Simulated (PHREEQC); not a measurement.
0.015 mol of Quartz (SiO2) reacts with 1 kg of water holding 0.011 mol/kgw CO2 at 60 °C by the database's rate law, with 0.45 m² per mol, salt factor 1. Oxygen is held at 0.21 atm. CO2 is held at log p = -2.5 (atm). Precipitation was switched off in this run.

Base run: PHREEQC, ion-association model, phreeqc.dat. Each further column changes one thing. The table gives dissolved Si (mol/kgw).

```tsv
time (s)	base	surface area ten times larger	temperature from 60 to 75 °C
2000	1.24e-11	1.24e-10	5.04e-11
3170	1.97e-11	1.97e-10	7.99e-11
7960	4.95e-11	4.95e-10	2.01e-10
12600	7.83e-11	7.83e-10	3.18e-10
20000	1.24e-10	1.24e-9	5.04e-10
50200	3.12e-10	3.12e-9	1.27e-9
79600	4.95e-10	4.95e-9	2.01e-9
200000	1.24e-9	1.24e-8	5.04e-9
317000	1.97e-9	1.97e-8	7.99e-9
502000	3.12e-9	3.12e-8	1.27e-8
1260000	7.83e-9	7.83e-8	3.17e-8
2000000	1.24e-8	1.24e-7	5.04e-8
```

At this temperature some constants are extrapolated from 25 °C, and those without enthalpy data are left unchanged.
